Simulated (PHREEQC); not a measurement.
Predominance of Fe at 25 °C: total Fe 1e-05 mol/kgw, in an inert sodium salt; pH is set by adding NaOH or an inert acid, and the ionic strength runs from 0.010 to 0.15 mol/kgw over the map. No CO2 enters from the air. The second axis is pe, inside the stability field of water, with full redox equilibrium. Only these solids could form: Hematite, Magnetite.  Each point names the form that holds most of the Fe.

Computed with PHREEQC (ion-association model, wateq4f.dat).

Problem. Which form predominates at each of these points? (1) pH 3, pe 0.5 (Eh 0.03 V); (2) pH 1, pe 3.5 (Eh 0.21 V); (3) pH 10, pe -8.5 (Eh -0.50 V); (4) pH 13, pe -11.5 (Eh -0.68 V); (5) pH 6, pe 5 (Eh 0.30 V).

Solution. (1) Fe+2; (2) Fe+2; (3) Magnetite (solid); (4) Magnetite (solid); (5) Hematite (solid).

Phases and species missing from the database can't appear, and slow reactions may keep a real system off this map.  Solid Fe(OH)2 and iron metal are not in the database.
